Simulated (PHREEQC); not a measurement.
Part of a PHREEQC output (ion-association model, phreeqc.dat) (species under 1e-09 mol/kgw left out):

```
Initial solution 1.

-----------------------------Solution composition------------------------------

	Elements           Molality       Moles

	Cl                1.100e-03   1.100e-03
	Fe(2)             1.000e-03   1.000e-03
	S(6)              1.000e-03   1.000e-03

----------------------------Description of solution----------------------------

                                       pH  =   3.012      Charge balance
                                       pe  =   4.000
    Specific Conductance (µS/cm,  20°C)  = 572
                        Density (g/cm³)  =   0.99838
                               Volume (L)  =   1.00182
                        Activity of water  =   1.000
                 Ionic strength (mol/kgw)  =   4.683e-03
                       Mass of water (kg)  =   1.000e+00
                 Total alkalinity (eq/kg)  =  -1.100e-03
                       Temperature (°C)  =  20.00
                  Electrical balance (eq)  =  -2.810e-13
 Percent error, 100*(Cat-|An|)/(Cat+|An|)  =  -0.00
                               Iterations  =   6
                                  Total H  = 1.110135e+02
                                  Total O  = 5.551022e+01

----------------------------Distribution of species----------------------------

                                               Log       Log       Log    mole V
   Species          Molality    Activity  Molality  Activity     Gamma  cm³/mol

   H+              1.040e-03   9.733e-04    -2.983    -3.012    -0.029      0.00
   H2O             5.551e+01   9.999e-01     1.744    -0.000     0.000     18.05
Cl            1.100e-03
   Cl-             1.099e-03   1.021e-03    -2.959    -2.991    -0.032     17.94
   FeCl+           1.059e-06   9.843e-07    -5.975    -6.007    -0.032     (0)
Fe(2)         1.000e-03
   Fe+2            9.249e-04   6.984e-04    -3.034    -3.156    -0.122    -22.35
   FeSO4           7.351e-05   7.359e-05    -4.134    -4.133     0.000     24.60
   FeCl+           1.059e-06   9.843e-07    -5.975    -6.007    -0.032     (0)
   FeHSO4+         4.995e-07   4.643e-07    -6.302    -6.333    -0.032     (0)
S(6)          1.000e-03
   SO4-2           8.665e-04   6.503e-04    -3.062    -3.187    -0.125     13.93
   FeSO4           7.351e-05   7.359e-05    -4.134    -4.133     0.000     24.60
   HSO4-           5.948e-05   5.530e-05    -4.226    -4.257    -0.032     39.94
   FeHSO4+         4.995e-07   4.643e-07    -6.302    -6.333    -0.032     (0)

------------------------------Saturation indices-------------------------------

  Phase               SI** log IAP   log K(293 K,   1 atm)

  H2(g)           -14.06    -17.15   -3.09  H2
  H2O(g)           -1.63     -0.00    1.63  H2O
  Melanterite      -4.07     -6.34   -2.27  FeSO4:7H2O
  O2(g)           -56.86    -59.72   -2.85  O2

**For a gas, SI = log10(fugacity). Fugacity = pressure * phi / 1 atm.
  For ideal gases, phi = 1.
```

What share of the Fe does its main species hold, and what mean charge does dissolved Fe carry?

Fe+2 holds 92 % of the Fe; over all its species the charge per Fe is 1.85.

This is a speciation only: nothing precipitates in the calculation. Rows of some solids may be left out of the saturation table. The pe isn't typed and stays at its default of 4, so the indices of metals, sulfur and redox gases mean little.
